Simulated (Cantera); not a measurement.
# Reactions in the system C-H-Na-O

Source: NASA polynomial tables (part measured, part estimated), evaluated in Cantera. Values are per mole of reaction as written; species without (g) are pure solids or liquids, kept so even where they would boil at 1 bar.

3 C2H4(g) + 2 O3(g) + 6 Na(g) ⇌ 6 NaOH + 3 C2H2(g)

```
T (K)  ΔH° (kJ)  ΔS° (J/K)  ΔG° (kJ)  log10 K  condensed phases
-----  --------  ---------  --------  -------  ----------------
300     -2955.1    -1066.7   -2635.1   458.80           NaOH(s)
375     -2943.1    -1031.0   -2556.4   356.09           NaOH(s)
525     -2914.6     -967.6   -2406.6   239.44           NaOH(s)
675     -2795.5     -768.0   -2277.1   176.21           NaOH(l)
825     -2761.8     -722.8   -2165.5   137.10           NaOH(l)
975     -2731.5     -689.0   -2059.7   110.34           NaOH(l)
1125    -2703.9     -662.7   -1958.4    90.93           NaOH(l)
1275    -2678.3     -641.3   -1860.7    76.23           NaOH(l)
1425    -2654.7     -623.8   -1765.8    64.73           NaOH(l)
1575    -2633.3     -609.5   -1673.3    55.50           NaOH(l)
1725    -2614.1     -597.9   -1582.8    47.93           NaOH(l)
1875    -2597.2     -588.4   -1493.9    41.62           NaOH(l)
```
